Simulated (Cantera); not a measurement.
Mixture: 1.88 % C2H4, 12.3 % O2, 85.9 % N2, equivalence ratio 0.46, at 1500000 Pa, adiabatic and at constant volume. Ignition delay is the time to a rise of 400 K.

Detailed kinetics in Cantera: GRI-Mech 3.0 (53 species, 325 reactions). GRI-Mech 3.0 was tuned for natural gas; its chemistry of ethylene as a main component is partial and can be far from experiment. The pressure lies above the range GRI-Mech 3.0 was tuned for (to about 10 atm).

**Question.** Predict: delay at 1248 K; delay at 1348 K; delay at 1448 K; delay at 1548 K; apparent activation energy between 1498 and 1598 K.

**Answer.** 
| Property | Value |
|---|---|
| delay at 1248 K | 0.520 ms |
| delay at 1348 K | 65.3 µs |
| delay at 1448 K | 13.8 µs |
| delay at 1548 K | 6.13 µs |
| apparent activation energy between 1498 and 1598 K | 130 kJ/mol |
